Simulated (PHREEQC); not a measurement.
PHREEQC input (ion-association model, wateq4f.dat):

```
SOLUTION_SPECIES
  PO4-3 + 3H+ = H3PO4  # constants of phreeqc.dat
    -log_k 21.721
    -delta_h -10.1 kJ
SOLUTION 1
  temp 4.8
  units mol/kgw
  pH 7 charge
  Na 0.14
  P 0.00028
  K 0.00084
END
```

Output (species under 1e-10 mol/kgw left out):

```
Initial solution 1.

-----------------------------Solution composition------------------------------

	Elements           Molality       Moles

	K                 8.400e-04   8.400e-04
	Na                1.400e-01   1.400e-01
	P                 2.800e-04   2.800e-04

----------------------------Description of solution----------------------------

                                       pH  =  13.758      Charge balance
                                       pe  =   4.000
                        Activity of water  =   0.995
                 Ionic strength (mol/kgw)  =   1.417e-01
                       Mass of water (kg)  =   1.000e+00
                 Total alkalinity (eq/kg)  =   1.406e-01
                       Temperature (°C)  =   4.80
                  Electrical balance (eq)  =  -5.641e-12
 Percent error, 100*(Cat-|An|)/(Cat+|An|)  =  -0.00
                               Iterations  =  13
                                  Total H  = 1.111524e+02
                                  Total O  = 5.564734e+01

----------------------------Distribution of species----------------------------

                                               Log       Log       Log    mole V
   Species          Molality    Activity  Molality  Activity     Gamma  cm³/mol

   OH-             1.400e-01   1.037e-01    -0.854    -0.984    -0.130     (0)
   H2O             5.551e+01   9.952e-01     1.744    -0.002     0.000     18.02
K             8.400e-04
   K+              8.400e-04   6.255e-04    -3.076    -3.204    -0.128     (0)
   KHPO4-          2.373e-09   1.834e-09    -8.625    -8.737    -0.112     (0)
Na            1.400e-01
   Na+             1.400e-01   1.076e-01    -0.854    -0.968    -0.114     (0)
   NaHPO4-         4.084e-07   3.156e-07    -6.389    -6.501    -0.112     (0)
P             2.800e-04
   PO4-3           2.752e-04   2.521e-05    -3.560    -4.598    -1.038     (0)
   HPO4-2          4.351e-06   1.504e-06    -5.361    -5.823    -0.461     (0)
   NaHPO4-         4.084e-07   3.156e-07    -6.389    -6.501    -0.112     (0)
   KHPO4-          2.373e-09   1.834e-09    -8.625    -8.737    -0.112     (0)

------------------------------Saturation indices-------------------------------

  Phase               SI** log IAP   log K(277 K,   1 atm)

  H2(g)           -35.52    -38.57   -3.06  H2
  H2O(g)           -2.07     -0.00    2.07  H2O
  O2(g)           -19.52    -22.23   -2.71  O2

**For a gas, SI = log10(fugacity). Fugacity = pressure * phi / 1 atm.
  For ideal gases, phi = 1.
```

No solid was allowed to form. Complexes and solids missing from the database can't appear. H3PO4, which wateq4f.dat lacks, is added to it with the constant of phreeqc.dat. At this temperature some constants are extrapolated from 25 °C, and those without enthalpy data are left unchanged. Rows of some solids may be left out of the saturation table. The pe isn't typed and stays at its default of 4, so the indices of metals, sulfur and redox gases mean little. Solids whose constants lack an enthalpy keep their 25 °C log K in the table.
